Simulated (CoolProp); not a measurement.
A single-stage vapour-compression cycle with CHF3 (R23): evaporating at 225.15 K (dew point), condensing at 270.15 K (bubble point), superheat 2 K, subcooling 0 K, compressor efficiency 0.7, no pressure losses. Each further row changes one setting.

Values from CoolProp's reference Helmholtz-energy equation of state, Penoncello 2003.

```json
[
 {"case": "as stated", "cooling COP": "2.53", "pressure ratio": "4.43", "discharge temperature (K)": "320.4", "refrigerating effect (kJ/kg)": "143", "volumetric capacity (kJ/m³)": "3120"},
 {"case": "evaporating temperature 230.15 K", "cooling COP": "2.98", "pressure ratio": "3.64", "discharge temperature (K)": "313.3", "refrigerating effect (kJ/kg)": "144", "volumetric capacity (kJ/m³)": "3810"},
 {"case": "condensing temperature 265.15 K", "cooling COP": "2.99", "pressure ratio": "3.85", "discharge temperature (K)": "310.8", "refrigerating effect (kJ/kg)": "151", "volumetric capacity (kJ/m³)": "3300"},
 {"case": "subcooling 5 K", "cooling COP": "2.68", "pressure ratio": "4.43", "discharge temperature (K)": "320.4", "refrigerating effect (kJ/kg)": "152", "volumetric capacity (kJ/m³)": "3300"},
 {"case": "superheat 12 K", "cooling COP": "2.50", "pressure ratio": "4.43", "discharge temperature (K)": "333.5", "refrigerating effect (kJ/kg)": "151", "volumetric capacity (kJ/m³)": "3090"},
 {"case": "compressor efficiency 0.6", "cooling COP": "2.17", "pressure ratio": "4.43", "discharge temperature (K)": "330.4", "refrigerating effect (kJ/kg)": "143", "volumetric capacity (kJ/m³)": "3120"}
]
```
